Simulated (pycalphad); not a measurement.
Source of the numbers: pycalphad with the COST 507 light-alloy database (1999); pressure 1 atm. The data set is of 1999 and partly superseded.

Problem. How does the equilibrium phase assembly of Al-1.89Si-0.76C (at.%) change on cooling from 1577 °C to 227 °C?

Solution. 
```csv
T (°C),phases above,phases below
775.2,AL4C3 + liquid,AL4C3 + AL8SIC7 + liquid
764.0,AL4C3 + AL8SIC7 + liquid,AL8SIC7 + liquid
649.2,AL8SIC7 + liquid,AL8SIC7 + fcc + liquid
604.5,AL8SIC7 + fcc + liquid,AL4SIC4 + fcc + liquid
577.0,AL4SIC4 + fcc + liquid,AL4SIC4 + diamond (Si) + fcc
425 ± 1,AL4SIC4 + diamond (Si) + fcc,AL8SIC7 + diamond (Si) + fcc
```
Changes were sought between steps of 25 K, so a narrower field can be missed. At the top of the range, 1577 °C, the alloy is not yet fully liquid: it holds liquid + AL4C3.

Database names, with the compositions (at.%) that they take in these runs: AL4C3: Al 57 C 43; AL8SIC7: Al 50 C 44 Si 6; AL4SIC4: Al 44 C 44 Si 11.
